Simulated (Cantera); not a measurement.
Source: NASA polynomial tables (part measured, part estimated), evaluated in Cantera. Values are per mole of reaction as written; species without (g) are pure solids or liquids, kept so even where they would boil at 1 bar.

3 NiS₂ → 4 S + Ni₃S₂

| T (K) | ΔH° (kJ) | ΔS° (J/K) | ΔG° (kJ) | log10 K |
|---|---|---|---|---|
| 548 | [?] | [?] | [?] | [?] |
| 648 | 202.2 | 100.0 | 137.4 | -11.08 |
| 748 | [?] | [?] | [?] | [?] |
| 848 | 265.6 | 177.3 | 115.2 | -7.10 |
| 948 | [?] | [?] | [?] | [?] |

Task: Some entries are withheld; supply them.

Result: 
- 548, ΔH° (kJ): 197.0
- 548, ΔS° (J/K): 91.1
- 548, ΔG° (kJ): 147.0
- 548, log10 K: -14.01
- 748, ΔH° (kJ): 205.4
- 748, ΔS° (J/K): 104.7
- 748, ΔG° (kJ): 127.1
- 748, log10 K: -8.88
- 948, ΔH° (kJ): 273.1
- 948, ΔS° (J/K): 185.7
- 948, ΔG° (kJ): 97.0
- 948, log10 K: -5.35
